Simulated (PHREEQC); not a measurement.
Solution (25 °C): 0.0013 mol NH4HF2, 0.014 mol H2SiF6, 0.013 mol H3AsO4 and 5.4e-05 mol HCl per kg of water. It is in equilibrium with CO2 at log p = -3.5 (atm). Otherwise closed; pH follows from the charge balance.

Equilibrium calculation in PHREEQC: ion-association model, wateq4f.dat.

```
quantity                   before     after
-----------------------  --------  --------
pH                           1.61      2.25
SiF6-2 (mol/kgw)           0.0134   0.00231
HF (mol/kgw)              0.00592   0.00301
H4SiO4 (mol/kgw)         0.000620  0.000491
F- (mol/kgw)             0.000199  0.000398
SI of Chalcedony (SiO2)     +0.35     +0.24
```

Problem. Which change was made?
A. H3AsO4 from 0.013 to 0.0143 mol/kgw
B. diluted 5-fold with water
C. HCl from 5.4e-05 to 8.1e-05 mol/kgw
D. NH4HF2 from 0.0013 to 0.00195 mol/kgw
E. NH4HF2 from 0.0013 to 0.00013 mol/kgw

Solution. B, diluted 5-fold with water

Precipitation was switched off in this run. Some of these states are supersaturated (in Quartz (slow to form), Chalcedony (slow to form), for instance). SiF6-2 is the database's only silicon fluoride.
